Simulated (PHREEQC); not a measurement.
Dissolve 0.17 mol HF, 0.0063 mol H2SiF6, 0.046 mol H3BO3 and 0.011 mol H2SO4 per kg of water at 25 °C. Closed to the air; pH follows from the charge balance.

Equilibrium calculation in PHREEQC: ion-association model, phreeqc.dat.

Problem. Give the saturation index SI = log(IAP/K) of Quartz (SiO2), SiO2(a) (SiO2), Chalcedony (SiO2), before anything precipitates. Which could form?

Solution. Quartz -0.14; SiO2(a) -1.40; Chalcedony -0.56. All of them are undersaturated. (pH 1.25.)

SiF6-2 is the database's only silicon fluoride. Real BF4- forms and hydrolyses slowly; the run takes it at equilibrium.
